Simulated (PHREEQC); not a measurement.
PHREEQC input (ion-association model, wateq4f.dat):

```
SOLUTION 1
  temp 25
  units mol/kgw
  pH 7 charge
END
SELECTED_OUTPUT 1
  -reset false
  -pH true
  -pe true
  -ionic_strength true
  -water true
  -totals Al Ba Cl S S(-2) S(6)
  -molalities H+ Al+3 Ba+2 Cl- SO4-2 AlOH+2 Al(OH)2+ Al(OH)3 Al(OH)4- AlSO4+
    Al(SO4)2- HSO4- H2S HS- S-2 O2 BaOH+ OH- AlHSO4+2 BaSO4
  -equilibrium_phases Basaluminite Barite Al(OH)3(a)
PRINT
  -reset false
USE solution 1
REACTION 1
  BaCl2 1
  0 0.00833 0.0167 0.025 0.0333 0.0417 0.05 0.0583 0.0667 0.075 0.0833 0.0917 0.1 moles
EQUILIBRIUM_PHASES 1
  Basaluminite 0 0.1
  Barite 0 0
  Al(OH)3(a) 0 0
  O2(g) -0.68 10
END
```

Selected output (columns that matter, 9 of 13 rows; BaCl2 added (mol) added in front):

```
BaCl2 added (mol)	pH	mu	Al	Ba	Cl	S	m_H+	m_Al+3	m_Ba+2	m_Cl-	m_SO4-2	Basaluminite	Barite	Al(OH)3(a)
0	6.2068	2.5294e-06	2.1874e-06	0	0	5.4684e-07	6.2235e-07	5.3912e-09	0	0	5.468e-07	0.099999	0	0
0.0167	6.17	0.050101	6.6191e-06	0.016698	0.0334	8.3016e-08	7.9192e-07	6.8228e-08	0.016698	0.0334	2.9973e-08	0.099998	1.5718e-06	0
0.025	6.1721	0.075001	7.3622e-06	0.024998	0.05	7.8175e-08	8.037e-07	8.6409e-08	0.024998	0.05	2.5436e-08	0.099998	1.7624e-06	0
0.0333	6.1742	0.099902	7.9458e-06	0.033298	0.0666	7.5353e-08	8.112e-07	1.0196e-07	0.033298	0.0666	2.2915e-08	0.099998	1.9111e-06	0
0.05	6.1579	0.15	8.835e-06	0.049998	0.1	7.1905e-08	8.5937e-07	1.4401e-07	0.049998	0.1	2.0069e-08	0.099998	2.3931e-06	1.0249e-06
0.0667	6.1173	0.2001	9.5813e-06	0.066697	0.1334	6.9677e-08	9.571e-07	2.1713e-07	0.066697	0.1334	1.8436e-08	0.099997	3.2112e-06	3.5423e-06
0.075	6.1009	0.225	9.9421e-06	0.074996	0.15	6.879e-08	9.995e-07	2.5619e-07	0.074996	0.15	1.7842e-08	0.099996	3.5917e-06	4.6999e-06
0.0833	6.0864	0.2499	1.0297e-05	0.083296	0.1666	6.7997e-08	1.0388e-06	2.9683e-07	0.083296	0.1666	1.734e-08	0.099996	3.9599e-06	5.8151e-06
0.1	6.0612	0.3	1.0993e-05	0.099995	0.2	6.66e-08	1.1104e-06	3.8288e-07	0.099995	0.2	1.6523e-08	0.099995	4.6726e-06	7.9642e-06
```
